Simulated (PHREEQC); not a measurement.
Part of a PHREEQC output (ion-association model, phreeqc.dat) (species under 1e-09 mol/kgw left out):

```
Initial solution 1.

-----------------------------Solution composition------------------------------

	Elements           Molality       Moles

	C(4)              1.550e-06   1.550e-06
	Na                6.466e-03   6.466e-03
	S(6)              3.300e-05   3.300e-05

----------------------------Description of solution----------------------------

                                       pH  =  11.763      Charge balance
                                       pe  =   4.000
    Specific Conductance (µS/cm,  25°C)  = 1503
                        Density (g/cm³)  =   0.99734
                               Volume (L)  =   1.00293
                        Activity of water  =   1.000
                 Ionic strength (mol/kgw)  =   6.499e-03
                       Mass of water (kg)  =   1.000e+00
                 Total alkalinity (eq/kg)  =   6.400e-03
                       Total CO2 (mol/kg)  =   1.550e-06
                       Temperature (°C)  =  25.00
                  Electrical balance (eq)  =  -1.542e-15
 Percent error, 100*(Cat-|An|)/(Cat+|An|)  =  -0.00
                               Iterations  =  11
                                  Total H  = 1.110188e+02
                                  Total O  = 5.551275e+01

----------------------------Distribution of species----------------------------

                                               Log       Log       Log    mole V
   Species          Molality    Activity  Molality  Activity     Gamma  cm³/mol

   OH-             6.397e-03   5.866e-03    -2.194    -2.232    -0.038     -4.06
   H2O             5.551e+01   9.998e-01     1.744    -0.000     0.000     18.07
C(4)          1.550e-06
   CO3-2           1.390e-06   9.978e-07    -5.857    -6.001    -0.144     -5.08
   NaCO3-          1.203e-07   1.104e-07    -6.920    -6.957    -0.037     -0.96
   HCO3-           3.987e-08   3.670e-08    -7.399    -7.435    -0.036     24.74
Na            6.466e-03
   Na+             6.465e-03   5.943e-03    -2.189    -2.226    -0.037     -1.41
   NaSO4-          7.466e-07   6.872e-07    -6.127    -6.163    -0.036     14.16
   NaCO3-          1.203e-07   1.104e-07    -6.920    -6.957    -0.037     -0.96
S(6)          3.300e-05
   SO4-2           3.225e-05   2.307e-05    -4.491    -4.637    -0.145     14.70
   NaSO4-          7.466e-07   6.872e-07    -6.127    -6.163    -0.036     14.16

------------------------------Saturation indices-------------------------------

  Phase               SI** log IAP   log K(298 K,   1 atm)

  CO2(g)          -11.38    -12.85   -1.47  CO2
  H2(g)           -31.58    -34.68   -3.10  H2
  H2O(g)           -1.50     -0.00    1.50  H2O
  O2(g)           -20.14    -23.03   -2.89  O2

**For a gas, SI = log10(fugacity). Fugacity = pressure * phi / 1 atm.
  For ideal gases, phi = 1.
```

**Question.** What share of the C does its main species hold, and what mean charge does dissolved C carry?

**Answer.** CO3-2 holds 90 % of the C; over all its species the charge per C is -1.90.

No solid was allowed to form. Complexes and solids missing from the database can't appear. Rows of some solids may be left out of the saturation table. The pe isn't typed and stays at its default of 4, so the indices of metals, sulfur and redox gases mean little.
